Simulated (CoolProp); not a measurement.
A single-stage vapour-compression cycle with the fluid: evaporating at 288.15 K (dew point), condensing at 322.15 K (bubble point), superheat 5 K, subcooling 0 K, compressor efficiency 0.9, no pressure losses. The same conditions are run with several fluids, on thermodynamics alone (safety and materials aside).

Values from CoolProp's reference Helmholtz-energy equation of state of each fluid (CF3OCH3 (HFE-143m): Akasaka 2012; isopentane: Lemmon 2006; R407C: Lemmon 2003; R404A: Lemmon 2003; R1234ze(Z): Akasaka 2019; isobutane: Bücker 2006). Blends and air are pseudo-pure fits.

| fluid | cooling COP | pressure ratio | discharge temperature (K) | refrigerating effect (kJ/kg) | volumetric capacity (kJ/m³) |
|---|---|---|---|---|---|
| CF3OCH3 (HFE-143m) | 6.19 | 2.59 | 329.0 | 140 | 2770 |
| isopentane | 6.63 | 3.14 | 322.1 | 282 | 548 |
| R407C | 5.06 | 2.87 | 344.1 | 146 | 4550 |
| R404A | 5.34 | 2.40 | 332.8 | 103 | 4790 |
| R1234ze(Z) | 6.66 | 3.07 | 330.1 | 172 | 1060 |
| isobutane | 6.40 | 2.58 | 324.5 | 264 | 1760 |

The compression ends wet for: isopentane.
